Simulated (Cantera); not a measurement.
Reactions in the system Cr-N-O

Standard-state values (1 bar) from the NASA 1993 polynomials, evaluated with Cantera. Values are per mole of reaction as written; species without (g) are pure solids or liquids, kept so even where they would boil at 1 bar.

Cr2O3 + 2 CrN = 3 O(g) + 2 Cr2N

```json
[
 {"T (K)": "300", "ΔH° (kJ)": "1866.1", "ΔS° (J/K)": "458.6", "ΔG° (kJ)": "1728.5", "log10 K": "-300.95"},
 {"T (K)": "500", "ΔH° (kJ)": "1864.9", "ΔS° (J/K)": "455.1", "ΔG° (kJ)": "1637.4", "log10 K": "-171.05"},
 {"T (K)": "700", "ΔH° (kJ)": "1865.6", "ΔS° (J/K)": "456.2", "ΔG° (kJ)": "1546.2", "log10 K": "-115.38"},
 {"T (K)": "900", "ΔH° (kJ)": "1866.5", "ΔS° (J/K)": "457.3", "ΔG° (kJ)": "1454.9", "log10 K": "-84.44"},
 {"T (K)": "1100", "ΔH° (kJ)": "1868.7", "ΔS° (J/K)": "459.5", "ΔG° (kJ)": "1363.2", "log10 K": "-64.73"},
 {"T (K)": "1300", "ΔH° (kJ)": "1872.0", "ΔS° (J/K)": "462.3", "ΔG° (kJ)": "1271.1", "log10 K": "-51.07"},
 {"T (K)": "1500", "ΔH° (kJ)": "1876.6", "ΔS° (J/K)": "465.5", "ΔG° (kJ)": "1178.3", "log10 K": "-41.03"},
 {"T (K)": "1700", "ΔH° (kJ)": "1882.4", "ΔS° (J/K)": "469.2", "ΔG° (kJ)": "1084.8", "log10 K": "-33.33"},
 {"T (K)": "1900", "ΔH° (kJ)": "1889.3", "ΔS° (J/K)": "473.0", "ΔG° (kJ)": "990.6", "log10 K": "-27.23"}
]
```
